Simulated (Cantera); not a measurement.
## Adiabatic ignition

An adiabatic, constant-volume homogeneous reactor starts with 3.91 % C₂H₄, 20.2 % O₂, 75.9 % N₂, at 1775 K and 1000000 Pa.

Computed with Cantera and GRI-Mech 3.0 (53 species, 325 reactions). GRI-Mech 3.0 was tuned for natural gas; its chemistry of ethylene as a main component is partial and can be far from experiment. Above 3000 K some thermodynamic fits are extrapolated.

| t (s) | T (K) | P (bar) | x C₂H₄ | x O₂ | x HCN | x CH₂CO | x H₂O | x CH₃ |
|---|---|---|---|---|---|---|---|---|
| 1.00e-6 | 1776 | 10.0 | 0.0385 | 0.202 | 4.56e-12 | 0.000209 | 0.000126 | 0.000153 |
| 3.51e-6 | 2879 | 16.8 | <1e-12 | 0.0872 | 3.54e-10 | <1e-12 | 0.0595 | <1e-12 |
| 1.23e-5 | 3041 | 17.5 | <1e-12 | 0.0832 | 6.15e-10 | <1e-12 | 0.0636 | <1e-12 |
| 4.33e-5 | 3027 | 17.4 | <1e-12 | 0.0787 | 8.71e-10 | <1e-12 | 0.0642 | <1e-12 |
| 0.000152 | 3009 | 17.3 | <1e-12 | 0.0734 | 1.11e-9 | <1e-12 | 0.0647 | <1e-12 |
| 0.000534 | 3006 | 17.3 | <1e-12 | 0.0725 | 1.15e-9 | <1e-12 | 0.0649 | <1e-12 |
| 0.00187 | 3006 | 17.3 | <1e-12 | 0.0725 | 1.15e-9 | <1e-12 | 0.0649 | <1e-12 |
| 0.00658 | 3006 | 17.3 | <1e-12 | 0.0725 | 1.15e-9 | <1e-12 | 0.0649 | <1e-12 |
| 0.0231 | 3006 | 17.3 | <1e-12 | 0.0725 | 1.15e-9 | <1e-12 | 0.0649 | <1e-12 |
| 0.0811 | 3006 | 17.3 | <1e-12 | 0.0725 | 1.15e-9 | <1e-12 | 0.0649 | <1e-12 |
| 0.285 | 3006 | 17.3 | <1e-12 | 0.0725 | 1.15e-9 | <1e-12 | 0.0649 | <1e-12 |
| 1.00 | 3006 | 17.3 | <1e-12 | 0.0725 | 1.15e-9 | <1e-12 | 0.0649 | <1e-12 |
x: mole fraction; the columns are a selection and need not sum to one.

time of steepest temperature rise: 1.84 µs
temperature at 1.00 s: 3006 K
equilibrium temperature: 3006 K
x(C₂H₄) at 1.00 s: <1e-12 (gas-phase equilibrium <1e-12)
x(O₂) at 1.00 s: 0.0725 (gas-phase equilibrium 0.0725)
x(HCN) at 1.00 s: 1.15e-9 (gas-phase equilibrium 1.15e-9)
